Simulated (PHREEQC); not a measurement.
Predominance of Mn at 25 °C: total Mn 8e-06 mol/kgw, S(6) 0.00023, F 0.00097, in an inert sodium salt; pH is set by adding NaOH or an inert acid, and the ionic strength runs from 0.0046 to 0.14 mol/kgw over the map. No CO2 enters from the air. The second axis is pe, inside the stability field of water, with full redox equilibrium. Solids allowed: Pyrochroite, MnS(Green), Pyrolusite, Manganite, Hausmannite, Bixbyite. Others were left out.  Each point names the form that holds most of the Mn.

Model: ion-association model, wateq4f.dat, run in PHREEQC.

Which form predominates at each of these points? (1) pH 9, pe 9 (Eh 0.53 V); (2) pH 13, pe -2 (Eh -0.12 V); (3) pH 13, pe -7 (Eh -0.41 V); (4) pH 3, pe 2 (Eh 0.12 V); (5) pH 1, pe 8 (Eh 0.47 V); (6) pH 12, pe -7 (Eh -0.41 V); (7) pH 12, pe 7 (Eh 0.41 V).

(1) Pyrolusite (solid); (2) Hausmannite (solid); (3) Pyrochroite (solid); (4) Mn+2; (5) Mn+2; (6) Pyrochroite (solid); (7) Pyrolusite (solid).

Phases and species missing from the database can't appear, and slow reactions may keep a real system off this map.
